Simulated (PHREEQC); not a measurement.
PHREEQC input (ion-association model, phreeqc.dat):

```
SOLUTION 1
  temp 45
  units mmol/kgw
  pH 7 charge
  S(-2) 0.28
  Cl 44
  Fe(2) 22
END
```

Output:

```
Initial solution 1.

-----------------------------Solution composition------------------------------

	Elements           Molality       Moles

	Cl                4.400e-02   4.400e-02
	Fe(2)             2.200e-02   2.200e-02
	S(-2)             2.800e-04   2.800e-04

----------------------------Description of solution----------------------------

                                       pH  =   4.501      Charge balance
                                       pe  =   4.000
    Specific Conductance (µS/cm,  45°C)  = 6750
                        Density (g/cm³)  =   0.99261
                               Volume (L)  =   1.01026
                        Activity of water  =   0.999
                 Ionic strength (mol/kgw)  =   6.487e-02
                       Mass of water (kg)  =   1.000e+00
                 Total alkalinity (eq/kg)  =   2.364e-16
                       Temperature (°C)  =  45.00
                  Electrical balance (eq)  =   9.070e-12
 Percent error, 100*(Cat-|An|)/(Cat+|An|)  =   0.00
                               Iterations  =   8
                                  Total H  = 1.110130e+02
                                  Total O  = 5.550622e+01

----------------------------Distribution of species----------------------------

                                               Log       Log       Log    mole V
   Species          Molality    Activity  Molality  Activity     Gamma  cm³/mol

   H+              3.765e-05   3.156e-05    -4.424    -4.501    -0.077      0.00
   OH-             1.622e-09   1.277e-09    -8.790    -8.894    -0.104     -3.45
   H2O             5.551e+01   9.989e-01     1.744    -0.000     0.000     18.19
Cl            4.400e-02
   Cl-             4.344e-02   3.435e-02    -1.362    -1.464    -0.102     18.52
   FeCl+           5.574e-04   4.457e-04    -3.254    -3.351    -0.097     (0)
Fe(2)         2.200e-02
   Fe+2            2.142e-02   9.400e-03    -1.669    -2.027    -0.358    -20.56
   FeCl+           5.574e-04   4.457e-04    -3.254    -3.351    -0.097     (0)
   Fe(HS)2         1.765e-05   1.792e-05    -4.753    -4.747     0.006     (0)
   FeOH+           4.747e-07   3.817e-07    -6.324    -6.418    -0.095     (0)
   Fe(HS)3-        3.568e-09   2.853e-09    -8.448    -8.545    -0.097     (0)
   Fe(OH)2         5.170e-13   5.248e-13   -12.286   -12.280     0.006     (0)
   Fe(OH)3-        9.226e-19   7.418e-19   -18.035   -18.130    -0.095     (0)
H(0)          1.153e-20
   H2              5.766e-21   5.852e-21   -20.239   -20.233     0.006     28.59
O(0)          0.000e+00
   O2              0.000e+00   0.000e+00   -45.873   -45.867     0.006     31.67
S(-2)         2.800e-04
   H2S             2.428e-04   2.465e-04    -3.615    -3.608     0.006     37.23
   Fe(HS)2         1.765e-05   1.792e-05    -4.753    -4.747     0.006     (0)
   HS-             1.858e-06   1.462e-06    -5.731    -5.835    -0.104     21.36
   Fe(HS)3-        3.568e-09   2.853e-09    -8.448    -8.545    -0.097     (0)
   S-2             4.836e-14   2.020e-14   -13.316   -13.695    -0.379     (0)

------------------------------Saturation indices-------------------------------

  Phase               SI** log IAP   log K(318 K,   1 atm)

  FeS(ppt)          0.55     -3.36   -3.92  FeS
  H2(g)           -17.10    -20.23   -3.13  H2
  H2O(g)           -1.03     -0.00    1.03  H2O
  H2S(g)           -2.38    -10.34   -7.95  H2S
  Mackinawite       1.29     -3.36   -4.65  FeS
  O2(g)           -42.86    -45.87   -3.01  O2
  Pyrite           21.26      3.30  -17.96  FeS2
  Sulfur            8.95     13.39    4.44  S

**For a gas, SI = log10(fugacity). Fugacity = pressure * phi / 1 atm.
  For ideal gases, phi = 1.
```

This is a speciation only: nothing precipitates in the calculation. Away from 25 °C the constants follow the database's enthalpies or fits; those with neither stay at their 25 °C values. Rows of some solids may be left out of the saturation table. The pe isn't typed and stays at its default of 4, so the indices of metals, sulfur and redox gases mean little. Solids whose constants lack an enthalpy keep their 25 °C log K in the table.
